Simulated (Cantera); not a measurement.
Feed: 1 mol C2H6, 0.57 mol O2, 15 mol N2, at 43.0 mbar.

Method: chemical equilibrium by Gibbs-energy minimisation in Cantera with the NASA 1993 tables (ideal gas, pure condensed phases). Candidate condensed phases: C, C6H6, C7H8, C8H18, H2O; 169 gas species. Ions and electrons are included (thermal ionisation). Kinetics and transport are ignored.

Q: At 2500 K, list the 4 most abundant gas species with their mole fractions, and the condensed phases.

A: N2 0.755, H2 0.119, CO 0.0583, H 0.0419. Condensed: C(graphite).
